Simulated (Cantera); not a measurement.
Input (Python, Cantera):

```python
import numpy as np
import cantera as ct

gas = ct.Solution("gri30.yaml")
gas.TPX = 925, 710000, {'C2H4': 0.018, 'O2': 0.012, 'N2': 1}
reactor = ct.IdealGasConstPressureReactor(gas, energy="off", clone=False)
net = ct.ReactorNet([reactor])
net.rtol, net.atol = 1e-08, 1e-18
show = ['C2H4', 'O2', 'CH2', 'CO', 'N2O']
times = np.geomspace(2e-06, 20, 9)

steps = ct.SolutionArray(gas, extra=["t"])
rows = []
print(f"{'t/s':>10s}{'T/K':>9s}{'P/Pa':>11s}" + "".join(f"{s:>11s}" for s in show))
for t in times:
    while net.time < t:
        t_next = net.step()
        steps.append(gas.state, t=t_next)
    rows.append([np.interp(t, steps.t, y) for y in (steps.T, steps.P, *steps(*show).X.T)])
    print(f"{t:10.3e}{rows[-1][0]:9.1f}{rows[-1][1]:11.4g}" + "".join(f"{x:11.3e}" for x in rows[-1][2:]))
rate = np.gradient(steps.T, steps.t)
print("integrator steps:", len(steps.t))
if steps.T.max() > steps.T[0] + 200:
    print(f"time of steepest temperature rise: {steps.t[rate.argmax()]:.4e} s")
gas.TPX = 925, 710000, {'C2H4': 0.018, 'O2': 0.012, 'N2': 1}
gas.equilibrate("TP")
print(f"equilibrium (TP): T = {gas.T:.1f} K  " + "  ".join(f"{s} {gas[s].X[0]:.3e}" for s in show))
```

Output:

```
       t/s      T/K       P/Pa       C2H4         O2        CH2         CO        N2O
 2.000e-06    925.0    7.1e+05  1.748e-02  1.165e-02  1.089e-30  3.644e-19  3.516e-22
 1.500e-05    925.0    7.1e+05  1.748e-02  1.165e-02  1.981e-29  4.114e-18  2.637e-21
 1.125e-04    925.0    7.1e+05  1.748e-02  1.165e-02  2.780e-28  4.203e-17  1.977e-20
 8.434e-04    925.0    7.1e+05  1.748e-02  1.165e-02  2.868e-27  4.136e-16  1.484e-19
 6.325e-03    925.0    7.1e+05  1.748e-02  1.165e-02  2.902e-26  4.159e-15  1.118e-18
 4.743e-02    925.0    7.1e+05  1.748e-02  1.165e-02  2.431e-25  3.486e-14  8.707e-18
 3.557e-01    925.0    7.1e+05  1.748e-02  1.165e-02  2.689e-24  3.879e-13  8.745e-17
 2.667e+00    925.0    7.1e+05  1.748e-02  1.165e-02  4.214e-22  6.127e-11  1.089e-14
 2.000e+01    925.0    7.1e+05  9.319e-03  4.389e-13  1.340e-13  1.072e-02  1.200e-09
integrator steps: 2297
equilibrium (TP): T = 925.0 K  C2H4 1.265e-06  O2 1.301e-28  CH2 3.799e-20  CO 2.252e-02  N2O 9.264e-23
```

Detailed kinetics in Cantera: GRI-Mech 3.0 (53 species, 325 reactions). GRI-Mech 3.0 was tuned for natural gas; its chemistry of ethylene as a main component is partial and can be far from experiment. GRI-Mech 3.0 stops at C3 and has no aromatics, soot or wall deposition, so with more carbon than oxygen in the feed, carbon stays in small species such as C2H2 where larger ones or solid carbon would form. Below about 1000 K GRI-Mech 3.0 lacks low-temperature oxidation paths.
